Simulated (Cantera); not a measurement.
**Dilute partial oxidation**

An isothermal, constant-pressure homogeneous reactor starts with C2H6 : O2 : N2 = 0.0046 : 0.024 : 1 (molar parts), at 1325 K and 9000 Torr.

Model: GRI-Mech 3.0 (53 species, 325 reactions), integrated in Cantera. The pressure lies above the range GRI-Mech 3.0 was tuned for (to about 10 atm).

```
t (s)      x C2H6     x O2     x CH4     x OH   x CH2CO    x CO2      x H2
--------  -------  -------  --------  -------  --------  -------  --------
8.00e-5   0.00412   0.0232   7.49e-6  1.50e-6   1.68e-6  1.59e-7  0.000134
0.000463  4.78e-7   0.0118   9.13e-5  2.18e-5   4.73e-5  0.00173  0.000814
0.00267    <1e-12  0.00890  2.93e-10  1.03e-5  3.94e-12  0.00644   3.04e-5
0.0155     <1e-12  0.00773    <1e-12  4.59e-6    <1e-12  0.00878   2.11e-6
0.0894     <1e-12  0.00766    <1e-12  1.67e-6    <1e-12  0.00892   1.24e-8
0.517      <1e-12  0.00766    <1e-12  1.20e-6    <1e-12  0.00892   5.96e-9
2.99       <1e-12  0.00766    <1e-12  1.20e-6    <1e-12  0.00892   5.96e-9
17.3       <1e-12  0.00766    <1e-12  1.20e-6    <1e-12  0.00892   5.96e-9
100        <1e-12  0.00766    <1e-12  1.20e-6    <1e-12  0.00892   5.96e-9
```
x: mole fraction; the columns are a selection and need not sum to one.

Equilibrium at this temperature and pressure: C2H6 <1e-12, O2 0.00761, CH4 <1e-12, OH 1.20e-6, CH2CO <1e-12, CO2 0.00892, H2 5.98e-9 (gas phase only).
